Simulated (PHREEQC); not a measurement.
A solution holds 0.0014 mol/kgw CuCl2, 0.00056 mol/kgw HNO3 and 0.0054 mol/kgw NaCl, at 25 °C. Closed to the air; pH follows from the charge balance.

Equilibrium calculation in PHREEQC: ion-association model, wateq4f.dat.

Problem. Give the saturation index SI = log(IAP/K) of Cu(OH)2 (Cu(OH)2), Tenorite (CuO), before anything precipitates. Which could form?

Solution. Cu(OH)2 -5.09; Tenorite -4.07. All of them are undersaturated. (pH 3.29.)
